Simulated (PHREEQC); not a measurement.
PHREEQC input (ion-association model, phreeqc.dat):

```
SOLUTION 1
  temp 25
  units mmol/kgw
  pH 7 charge
  F 2.63
  N(-3) 0.13
  Si 0.0099
END
```

Output (species under 1e-08 mol/kgw left out):

```
Initial solution 1.

-----------------------------Solution composition------------------------------

	Elements           Molality       Moles

	F                 2.630e-03   2.630e-03
	N(-3)             1.300e-04   1.300e-04
	Si                9.900e-06   9.900e-06

----------------------------Description of solution----------------------------

                                       pH  =   3.024      Charge balance
                                       pe  =   4.000
    Specific Conductance (µS/cm,  25°C)  = 401
                        Density (g/cm³)  =   0.99708
                               Volume (L)  =   1.00299
                        Activity of water  =   1.000
                 Ionic strength (mol/kgw)  =   1.116e-03
                       Mass of water (kg)  =   1.000e+00
                 Total alkalinity (eq/kg)  =  -2.500e-03
                       Temperature (°C)  =  25.00
                  Electrical balance (eq)  =  -5.189e-15
 Percent error, 100*(Cat-|An|)/(Cat+|An|)  =  -0.00
                               Iterations  =  12
                                  Total H  = 1.110154e+02
                                  Total O  = 5.550623e+01

----------------------------Distribution of species----------------------------

                                               Log       Log       Log    mole V
   Species          Molality    Activity  Molality  Activity     Gamma  cm³/mol

   H+              9.797e-04   9.453e-04    -3.009    -3.024    -0.016      0.00
   H2O             5.551e+01   9.999e-01     1.744    -0.000     0.000     18.07
F             2.630e-03
   HF              1.488e-03   1.489e-03    -2.827    -2.827     0.000     12.50
   F-              1.090e-03   1.050e-03    -2.962    -2.979    -0.016     -1.31
   SiF6-2          6.464e-06   5.570e-06    -5.190    -5.254    -0.065     42.58
   HF2-            6.227e-06   5.998e-06    -5.206    -5.222    -0.016     22.06
N(-3)         1.300e-04
   NH4+            1.300e-04   1.251e-04    -3.886    -3.903    -0.017     17.96
Si            9.900e-06
   SiF6-2          6.464e-06   5.570e-06    -5.190    -5.254    -0.065     42.58
   H4SiO4          3.436e-06   3.437e-06    -5.464    -5.464     0.000     52.08

------------------------------Saturation indices-------------------------------

  Phase               SI** log IAP   log K(298 K,   1 atm)

  Chalcedony       -1.91     -5.46   -3.55  SiO2
  H2(g)           -14.10    -17.20   -3.10  H2
  H2O(g)           -1.50     -0.00    1.50  H2O
  NH3(g)          -11.92    -10.12    1.80  NH3
  O2(g)           -55.09    -57.98   -2.89  O2
  Quartz           -1.48     -5.46   -3.98  SiO2
  SiO2(a)          -2.75     -5.46   -2.71  SiO2

**For a gas, SI = log10(fugacity). Fugacity = pressure * phi / 1 atm.
  For ideal gases, phi = 1.
```

This is a speciation only: nothing precipitates in the calculation. SiF6-2 is the database's only silicon fluoride. Rows of some solids may be left out of the saturation table. The pe isn't typed and stays at its default of 4, so the indices of metals, sulfur and redox gases mean little.
